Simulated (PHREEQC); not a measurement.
PHREEQC input (ion-association model, phreeqc.dat):

```
SOLUTION 1
  temp 20
  units mol/kgw
  pH 7 charge
  F 0.1305
  K 0.0005
  Si 4e-07
  Cl 0.00011
END
```

Output (species under 1e-10 mol/kgw left out):

```
Initial solution 1.

-----------------------------Solution composition------------------------------

	Elements           Molality       Moles

	Cl                1.100e-04   1.100e-04
	F                 1.305e-01   1.305e-01
	K                 5.000e-04   5.000e-04
	Si                4.000e-07   4.000e-07

----------------------------Description of solution----------------------------

                                       pH  =   1.965      Charge balance
                                       pe  =   4.000
    Specific Conductance (µS/cm,  20°C)  = 3862
                        Density (g/cm³)  =   0.99936
                               Volume (L)  =   1.00328
                        Activity of water  =   0.998
                 Ionic strength (mol/kgw)  =   1.244e-02
                       Mass of water (kg)  =   1.000e+00
                 Total alkalinity (eq/kg)  =  -1.301e-01
                       Temperature (°C)  =  20.00
                  Electrical balance (eq)  =  -3.796e-19
 Percent error, 100*(Cat-|An|)/(Cat+|An|)  =  -0.00
                               Iterations  =  18
                                  Total H  = 1.111425e+02
                                  Total O  = 5.550622e+01

----------------------------Distribution of species----------------------------

                                               Log       Log       Log    mole V
   Species          Molality    Activity  Molality  Activity     Gamma  cm³/mol

   H+              1.194e-02   1.083e-02    -1.923    -1.965    -0.042      0.00
   H2O             5.551e+01   9.976e-01     1.744    -0.001     0.000     18.05
Cl            1.100e-04
   Cl-             1.100e-04   9.813e-05    -3.959    -4.008    -0.050     17.98
F             1.305e-01
   HF              1.145e-01   1.148e-01    -0.941    -0.940     0.001     12.26
   F-              8.674e-03   7.730e-03    -2.062    -2.112    -0.050     -1.31
   HF2-            3.656e-03   3.267e-03    -2.437    -2.486    -0.049     21.88
   SiF6-2          4.000e-07   2.578e-07    -6.398    -6.589    -0.191     42.52
K             5.000e-04
   K+              5.000e-04   4.458e-04    -3.301    -3.351    -0.050      8.90
Si            4.000e-07
   SiF6-2          4.000e-07   2.578e-07    -6.398    -6.589    -0.191     42.52

------------------------------Saturation indices-------------------------------

  Phase               SI** log IAP   log K(293 K,   1 atm)

  Chalcedony      -12.83    -16.44   -3.61  SiO2
  H2(g)           -11.97    -15.06   -3.09  H2
  H2O(g)           -1.63     -0.00    1.63  H2O
  O2(g)           -61.05    -63.91   -2.85  O2
  Quartz          -12.39    -16.44   -4.06  SiO2
  SiO2(a)         -13.69    -16.44   -2.75  SiO2
  Sylvite          -8.23     -7.36    0.87  KCl

**For a gas, SI = log10(fugacity). Fugacity = pressure * phi / 1 atm.
  For ideal gases, phi = 1.
```

This is a speciation only: nothing precipitates in the calculation. Species that the database lacks are ignored. SiF6-2 is the database's only silicon fluoride. Rows of some solids may be left out of the saturation table. The pe isn't typed and stays at its default of 4, so the indices of metals, sulfur and redox gases mean little. The printed conductance leaves out ions that have no diffusion coefficient in the database.
